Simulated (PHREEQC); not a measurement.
Predominance of Mn at 25 °C: total Mn 5e-06 mol/kgw, in an inert sodium salt; pH is set by adding NaOH or an inert acid, and the ionic strength runs from 0.0010 to 0.14 mol/kgw over the map. No CO2 enters from the air. The second axis is pe, inside the stability field of water, with full redox equilibrium. Only these solids could form: Pyrochroite, Pyrolusite, Manganite, Hausmannite, Bixbyite.  Each point names the form that holds most of the Mn.

Computed with PHREEQC (ion-association model, wateq4f.dat).

Problem. At pe = -5.5, how does the predominant form change with pH (grid from 6 to 13, step 1)?

Solution. Mn+2 at pH 6 to 10; Pyrochroite (solid) at pH 11 to 13.

Problem. At pe = -2.5, how does the predominant form change with pH (grid from 3 to 13, step 1)?

Solution. Mn+2 at pH 3 to 10; Hausmannite (solid) at pH 11 to 13.

Phases and species missing from the database can't appear, and slow reactions may keep a real system off this map.
